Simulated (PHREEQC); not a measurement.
Part of a PHREEQC output (ion-association model, phreeqc.dat) (species under 1e-09 mol/kgw left out):

```
Initial solution 1.

-----------------------------Solution composition------------------------------

	Elements           Molality       Moles

	Cl                3.150e-02   3.150e-02
	Fe(3)             8.900e-03   8.900e-03
	Mg                2.400e-03   2.400e-03
	N(5)              2.200e-01   2.200e-01

----------------------------Description of solution----------------------------

                                       pH  =   0.762      Charge balance
                                       pe  =   4.000
    Specific Conductance (µS/cm,  20°C)  = 64710
                        Density (g/cm³)  =   1.00670
                               Volume (L)  =   1.00878
                        Activity of water  =   0.992
                 Ionic strength (mol/kgw)  =   2.752e-01
                       Mass of water (kg)  =   1.000e+00
                 Total alkalinity (eq/kg)  =  -2.378e-01
                       Temperature (°C)  =  20.00
                  Electrical balance (eq)  =   5.853e-18
 Percent error, 100*(Cat-|An|)/(Cat+|An|)  =   0.00
                               Iterations  =  14
                                  Total H  = 1.112326e+02
                                  Total O  = 5.616631e+01

----------------------------Distribution of species----------------------------

                                               Log       Log       Log    mole V
   Species          Molality    Activity  Molality  Activity     Gamma  cm³/mol

   H+              2.201e-01   1.732e-01    -0.657    -0.762    -0.104      0.00
   H2O             5.551e+01   9.918e-01     1.744    -0.004     0.000     18.05
Cl            3.150e-02
   Cl-             2.974e-02   2.064e-02    -1.527    -1.685    -0.159     18.35
   FeCl+2          1.624e-03   4.363e-04    -2.789    -3.360    -0.571     (0)
   FeCl2+          6.565e-05   4.727e-05    -4.183    -4.325    -0.143     (0)
   FeCl3           9.157e-08   9.756e-08    -7.038    -7.011     0.028     (0)
Fe(3)         8.900e-03
   Fe+3            7.122e-03   8.225e-04    -2.147    -3.085    -0.937     (0)
   FeCl+2          1.624e-03   4.363e-04    -2.789    -3.360    -0.571     (0)
   FeOH+2          8.392e-05   2.255e-05    -4.076    -4.647    -0.571     (0)
   FeCl2+          6.565e-05   4.727e-05    -4.183    -4.325    -0.143     (0)
   Fe2(OH)2+4      2.207e-06   1.688e-08    -5.656    -7.773    -2.116     (0)
   FeCl3           9.157e-08   9.756e-08    -7.038    -7.011     0.028     (0)
   Fe(OH)2+        4.841e-08   3.527e-08    -7.315    -7.453    -0.138     (0)
Mg            2.400e-03
   Mg+2            2.400e-03   7.758e-04    -2.620    -3.110    -0.490    -20.66
N(5)          2.200e-01
   NO3-            2.200e-01   1.470e-01    -0.658    -0.833    -0.175     29.46

------------------------------Saturation indices-------------------------------

  Phase               SI** log IAP   log K(293 K,   1 atm)

  Fe(OH)3(a)       -5.70     -0.81    4.89  Fe(OH)3
  Goethite          0.01     -0.81   -0.82  FeOOH
  H2(g)            -9.56    -12.65   -3.09  H2
  H2O(g)           -1.64     -0.00    1.63  H2O
  Hematite          2.01     -1.61   -3.62  Fe2O3
  O2(g)           -65.87    -68.73   -2.85  O2

**For a gas, SI = log10(fugacity). Fugacity = pressure * phi / 1 atm.
  For ideal gases, phi = 1.
```

Task: What share of the Cl does its main species hold, and what mean charge does dissolved Cl carry?

Result: Cl- holds 94 % of the Cl; over all its species the charge per Cl is -0.84.

Precipitation was switched off in this run. The solution is supersaturated, for example in Hematite (slow to form), so a real one may precipitate; this is no full list. Rows of some solids may be left out of the saturation table. The pe isn't typed and stays at its default of 4, so the indices of metals, sulfur and redox gases mean little. The printed conductance leaves out ions that have no diffusion coefficient in the database.
